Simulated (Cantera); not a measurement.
# Reactions in the system Ca-Cl-H-N

Source: NASA polynomial tables (part measured, part estimated), evaluated in Cantera. Values are per mole of reaction as written; species without (g) are pure solids or liquids, kept so even where they would boil at 1 bar.

2 N(g) + 3 Ca(g) + 6 NH4Cl ⇌ 8 NH3(g) + 3 CaCl2

```
T (K)  ΔH° (kJ)  ΔS° (J/K)  ΔG° (kJ)  log10 K
-----  --------  ---------  --------  -------
373     -2357.2      482.8   -2537.2   355.31
398     -2361.6      471.3   -2549.2   334.55
423     -2366.4      459.6   -2560.8   316.22
448     -2371.7      447.5   -2572.2   299.89
473     -2398.6      388.8   -2582.4   285.18
498     -2400.4      384.9   -2592.1   271.88
523     -2402.5      380.8   -2601.7   259.84
548     -2404.8      376.5   -2611.2   248.89
573     -2407.4      371.9   -2620.5   238.88
```
